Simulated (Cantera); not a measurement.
An isothermal, constant-pressure homogeneous reactor starts with 0.388 % C2H4, 0.238 % O2, 99.4 % N2, equivalence ratio 4.9, at 1550 K and 18.0 bar.

Computed with Cantera and GRI-Mech 3.0 (53 species, 325 reactions). GRI-Mech 3.0 was tuned for natural gas; its chemistry of ethylene as a main component is partial and can be far from experiment. GRI-Mech 3.0 stops at C3 and has no aromatics, soot or wall deposition, so with more carbon than oxygen in the feed, carbon stays in small species such as C2H2 where larger ones or solid carbon would form. The pressure lies above the range GRI-Mech 3.0 was tuned for (to about 10 atm).

x: mole fraction; the columns are a selection and need not sum to one.

| t (s) | x C2H4 | x O2 | x C2H | x CO | x CO2 |
|---|---|---|---|---|---|
| 1.00e-6 | 0.00388 | 0.00238 | <1e-12 | 4.24e-10 | <1e-12 |
| 6.69e-6 | 0.00387 | 0.00238 | <1e-12 | ? | 4.69e-11 |
| 4.47e-5 | 0.00240 | 0.00175 | 1.19e-7 | ? | 2.63e-5 |
| 0.000299 | 0.000574 | 0.000597 | 1.87e-8 | ? | 0.000126 |
| 0.00200 | 8.90e-5 | 0.000176 | 3.96e-9 | 0.00249 | 0.000180 |
| 0.0134 | 2.35e-5 | 2.96e-5 | 1.13e-9 | 0.00262 | 0.000214 |
| 0.0894 | 2.16e-5 | 1.68e-7 | 7.50e-10 | 0.00263 | 0.000261 |
| 0.598 | 2.37e-5 | <1e-12 | 7.08e-10 | 0.00264 | 0.000358 |
| 4.00 | 2.61e-5 | <1e-12 | 5.75e-10 | ? | 0.000271 |

Problem. What belongs in the gaps?

Solution. 
- 6.69e-6, x CO: 4.27e-8
- 4.47e-5, x CO: 0.000624
- 0.000299, x CO: 0.00204
- 4.00, x CO: 0.00324
